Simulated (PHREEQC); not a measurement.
Part of a PHREEQC output (Pitzer model, pitzer.dat) (species under 1e-09 mol/kgw left out):

```
Initial solution 1.

-----------------------------Solution composition------------------------------

	Elements           Molality       Moles

	B                 1.480e-01   1.480e-01
	Br                3.600e+00   3.600e+00
	Na                3.674e+00   3.674e+00
	Si                6.600e-04   6.600e-04

----------------------------Description of solution----------------------------

                                       pH  =   9.017      Charge balance
                                       pe  =   4.000
    Specific Conductance (µS/cm,  25°C)  = 192017
                        Density (g/cm³)  =   1.25499
                               Volume (L)  =   1.10053
                        Activity of water  =   0.858
                 Ionic strength (mol/kgw)  =   3.688e+00
                       Mass of water (kg)  =   1.000e+00
                 Total alkalinity (eq/kg)  =   7.400e-02
                       Temperature (°C)  =  25.00
                  Electrical balance (eq)  =  -1.994e-12
 Percent error, 100*(Cat-|An|)/(Cat+|An|)  =  -0.00
                               Iterations  =  26
                         Gamma iterations  =   6
                      Osmotic coefficient  =   1.15216
                         Density of water  =   0.99704
                                  Total H  = 1.113724e+02
                                  Total O  = 5.594651e+01

----------------------------Distribution of species----------------------------

                                                    MacInnes  MacInnes
                                MacInnes       Log       Log       Log    mole V
   Species          Molality    Activity  Molality  Activity     Gamma  cm³/mol

   OH-             2.899e-05   9.036e-06    -4.538    -5.044    -0.506      1.69
   H2O             5.551e+01   8.581e-01     1.744    -0.066     0.000     18.07
B             1.480e-01
   B(OH)4-         4.245e-02   9.857e-03    -1.372    -2.006    -0.634     (0)
   B(OH)3          3.911e-02   1.914e-02    -1.408    -1.718    -0.310     39.23
   B4O5(OH)4-2     1.359e-02   1.690e-05    -1.867    -4.772    -2.905     (0)
   B3O3(OH)4-      4.034e-03   2.939e-04    -2.394    -3.532    -1.137     (0)
Br            3.600e+00
   Br-             3.600e+00   2.413e+00     0.556     0.383    -0.174     25.97
Na            3.674e+00
   Na+             3.674e+00   4.175e+00     0.565     0.621     0.056      0.68
Si            6.600e-04
   H4SiO4          3.423e-04   5.189e-04    -3.466    -3.285     0.181     52.08
   H3SiO4-         3.163e-04   7.960e-05    -3.500    -4.099    -0.599     29.76
   H2SiO4-2        1.412e-06   5.633e-09    -5.850    -8.249    -2.399     (0)

------------------------------Saturation indices-------------------------------

  Phase               SI** log IAP   log K(298 K,   1 atm)

  Borax            -0.39     12.07   12.46  Na2(B4O5(OH)4):8H2O
  Boric_acid,s     -1.69     -1.72   -0.03  B(OH)3
  Chalcedony        0.40     -3.15   -3.55  SiO2
  H2O(g)           -1.57     -0.07    1.50  H2O
  NaB5O8:5H2O      -4.71      1.18    5.89  NaB5O8:5H2O
  NaBO2:4H2O       -1.85      7.72    9.57  NaBO2:4H2O
  Quartz            0.83     -3.15   -3.98  SiO2
  SiO2(a)          -0.49     -3.15   -2.66  SiO2

**For a gas, SI = log10(fugacity). Fugacity = pressure * phi / 1 atm.
  For ideal gases, phi = 1.
```

Problem. What share of the Si does its main species hold, and what mean charge does dissolved Si carry?

Solution. H4SiO4 holds 52 % of the Si; over all its species the charge per Si is -0.48.

This is a speciation only: nothing precipitates in the calculation. Complexes and solids missing from the database can't appear. In brines, pH and single-ion activities rest on the MacInnes convention. Rows of some solids may be left out of the saturation table. The pe isn't typed and stays at its default of 4, so the indices of metals, sulfur and redox gases mean little.
